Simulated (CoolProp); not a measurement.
The fluid at 293.15 K and 0.767 MPa (liquid) is heated at constant pressure to 361.5 K. The same conditions are run with several fluids, on thermodynamics alone (safety and materials aside).

Computed with CoolProp (reference Helmholtz-energy equation of state of each fluid (dimethyl carbonate: Zhou 2011; n-octane: Beckmüller 2019; R1224YDZ: Akasaka 2023; acetone: Lemmon 2006; decamethyltetrasiloxane (MD2M): Thol 2017)).

```json
[
 {"fluid": "dimethyl carbonate", "heat (kJ/kg)": "129", "final phase": "liquid", "final density (kg/m³)": "…"},
 {"fluid": "n-octane", "heat (kJ/kg)": "…", "final phase": "liquid", "final density (kg/m³)": "646"},
 {"fluid": "R1224YDZ", "heat (kJ/kg)": "…", "final phase": "gas", "final density (kg/m³)": "…"},
 {"fluid": "acetone", "heat (kJ/kg)": "…", "final phase": "liquid", "final density (kg/m³)": "…"},
 {"fluid": "decamethyltetrasiloxane (MD2M)", "heat (kJ/kg)": "123", "final phase": "liquid", "final density (kg/m³)": "…"}
]
```

Question: What belongs in the gaps?

Answer: 
- dimethyl carbonate, final density (kg/m³): 978
- n-octane, heat (kJ/kg): 160
- R1224YDZ, heat (kJ/kg): 213
- R1224YDZ, final density (kg/m³): 45.7
- acetone, heat (kJ/kg): 152
- acetone, final density (kg/m³): 710
- decamethyltetrasiloxane (MD2M), final density (kg/m³): 787
